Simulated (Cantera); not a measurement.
**Reactions in the system C-Cl-H**

Standard-state values (1 bar) from the NASA 1993 polynomials, evaluated with Cantera. Values are per mole of reaction as written; species without (g) are pure solids or liquids, kept so even where they would boil at 1 bar.

6 CH₃(g) ⇌ 4 CH₄(g) + C₂H₂(g)

```json
[
 {"T (K)": "1573", "ΔH° (kJ)": "-951.7", "ΔS° (J/K)": "-235.9", "ΔG° (kJ)": "-580.7", "log10 K": "19.28"},
 {"T (K)": "1648", "ΔH° (kJ)": "-949.3", "ΔS° (J/K)": "-234.4", "ΔG° (kJ)": "-563.1", "log10 K": "17.85"},
 {"T (K)": "1723", "ΔH° (kJ)": "-946.8", "ΔS° (J/K)": "-232.9", "ΔG° (kJ)": "-545.5", "log10 K": "16.54"},
 {"T (K)": "1798", "ΔH° (kJ)": "-944.1", "ΔS° (J/K)": "-231.3", "ΔG° (kJ)": "-528.1", "log10 K": "15.34"},
 {"T (K)": "1873", "ΔH° (kJ)": "-941.2", "ΔS° (J/K)": "-229.8", "ΔG° (kJ)": "-510.8", "log10 K": "14.25"},
 {"T (K)": "1948", "ΔH° (kJ)": "-938.2", "ΔS° (J/K)": "-228.2", "ΔG° (kJ)": "-493.7", "log10 K": "13.24"},
 {"T (K)": "2023", "ΔH° (kJ)": "-935.1", "ΔS° (J/K)": "-226.6", "ΔG° (kJ)": "-476.6", "log10 K": "12.31"},
 {"T (K)": "2098", "ΔH° (kJ)": "-931.8", "ΔS° (J/K)": "-225.0", "ΔG° (kJ)": "-459.7", "log10 K": "11.44"},
 {"T (K)": "2173", "ΔH° (kJ)": "-928.4", "ΔS° (J/K)": "-223.4", "ΔG° (kJ)": "-442.9", "log10 K": "10.65"},
 {"T (K)": "2248", "ΔH° (kJ)": "-924.8", "ΔS° (J/K)": "-221.8", "ΔG° (kJ)": "-426.2", "log10 K": "9.90"}
]
```

CCl₄(g) + CH₂Cl₂(g) ⇌ 2 CHCl₃(g)

```csv
T (K),ΔH° (kJ),ΔS° (J/K),ΔG° (kJ),log10 K
1573,-16.0,8.3,-29.0,0.96
1648,-16.0,8.3,-29.7,0.94
1723,-16.0,8.3,-30.3,0.92
1798,-16.0,8.3,-30.9,0.90
1873,-16.1,8.3,-31.5,0.88
1948,-16.1,8.3,-32.1,0.86
2023,-16.1,8.2,-32.8,0.85
2098,-16.1,8.2,-33.4,0.83
2173,-16.1,8.2,-34.0,0.82
2248,-16.1,8.2,-34.6,0.80
```
